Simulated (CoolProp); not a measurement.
The fluid at 403.04 K and 3.93 MPa is throttled through a valve to 0.445 MPa with no heat exchange. The same conditions are run with several fluids, on thermodynamics alone (safety and materials aside).

Computed with CoolProp (reference Helmholtz-energy equation of state of each fluid (sulfur dioxide: Gao 2016; CHF3 (R23): Penoncello 2003; propane: Lemmon 2009; methane: Setzmann 1991; ethane: Bücker 2006)).

| fluid | temperature change (K) | final density (kg/m³) |
|---|---|---|
| sulfur dioxide | -68.0 | 10.8 |
| CHF3 (R23) | -20.1 | 9.92 |
| propane | -32.9 | 6.62 |
| methane | -7.5 | 2.18 |
| ethane | -18.8 | 4.25 |
